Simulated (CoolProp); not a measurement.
The fluid at 293.15 K and 0.016 MPa expands adiabatically to 0.00413 MPa with isentropic efficiency 0.7. The same conditions are run with several fluids, on thermodynamics alone (safety and materials aside).

Computed with CoolProp (reference Helmholtz-energy equation of state of each fluid (the fluoroketone C6F12O (FK-5-1-12): McLinden 2015; n-perfluorobutane: Gao 2022; carbonyl sulfide: Lemmon 2006; CHF3 (R23): Penoncello 2003; 1-butene: Lemmon 2005)).

```csv
fluid,work (kJ/kg),final temperature (K),final density (kg/m³)
the fluoroketone C6F12O (FK-5-1-12),7.10,284.5,?
n-perfluorobutane,9.41,?,?
carbonyl sulfide,?,242.5,?
CHF3 (R23),?,?,0.139
1-butene,38.3,266.3,0.105
```

Some entries are withheld; supply them.


- the fluoroketone C6F12O (FK-5-1-12), final density (kg/m³): 0.554
- n-perfluorobutane, final temperature (K): 281.9
- n-perfluorobutane, final density (kg/m³): 0.420
- carbonyl sulfide, work (kJ/kg): 33.4
- carbonyl sulfide, final density (kg/m³): 0.123
- CHF3 (R23), work (kJ/kg): 29.4
- CHF3 (R23), final temperature (K): 250.4
